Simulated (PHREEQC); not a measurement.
Predominance of As at 25 °C: total As 8e-05 mol/kgw, in an inert sodium salt; pH is set by adding NaOH or an inert acid, and the ionic strength runs from 0.10 to 0.24 mol/kgw over the map. No CO2 enters from the air. The second axis is pe, inside the stability field of water, with full redox equilibrium. Only these solids could form: Arsenolite, As_native.  Each point names the form that holds most of the As.

Computed with PHREEQC (ion-association model, wateq4f.dat).

Which form predominates at each of these points? (1) pH 5, pe 7 (Eh 0.41 V); (2) pH 2, pe 3 (Eh 0.18 V); (3) pH 4, pe 7 (Eh 0.41 V); (4) pH 9, pe 3 (Eh 0.18 V).

(1) H2AsO4-; (2) H3AsO3 (aq); (3) H2AsO4-; (4) HAsO4-2.

Phases and species missing from the database can't appear, and slow reactions may keep a real system off this map.
